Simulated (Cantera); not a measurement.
Standard-state values (1 bar) from the NASA 1993 polynomials, evaluated with Cantera. Values are per mole of reaction as written; species without (g) are pure solids or liquids, kept so even where they would boil at 1 bar.

2 Cs(g) + 2 NH4Cl = 2 CsCl + N2(g) + 4 H2(g), with ΔH° = -409.5 kJ and ΔS° = 375.8 J/K at 300 K.

Question: How far is the shortcut ΔG° ≈ ΔH°(300 K) − T·ΔS°(300 K) from the full temperature-dependent value at 525, 550, 575, 600, 625 K?

Answer: 
```json
[
 {"T (K)": "525", "shortcut (kJ)": "-606.8", "full (kJ)": "-607.0", "difference (kJ)": "0.2", "difference in log10 K": "-0.02"},
 {"T (K)": "550", "shortcut (kJ)": "-616.2", "full (kJ)": "-616.3", "difference (kJ)": "0.1", "difference in log10 K": "-0.01"},
 {"T (K)": "575", "shortcut (kJ)": "-625.6", "full (kJ)": "-625.6", "difference (kJ)": "0.0", "difference in log10 K": "0.00"},
 {"T (K)": "600", "shortcut (kJ)": "-635.0", "full (kJ)": "-634.9", "difference (kJ)": "0.0", "difference in log10 K": "0.00"},
 {"T (K)": "625", "shortcut (kJ)": "-644.4", "full (kJ)": "-644.3", "difference (kJ)": "-0.1", "difference in log10 K": "0.00"}
]
```
The shortcut ignores the heat-capacity change of the reaction.
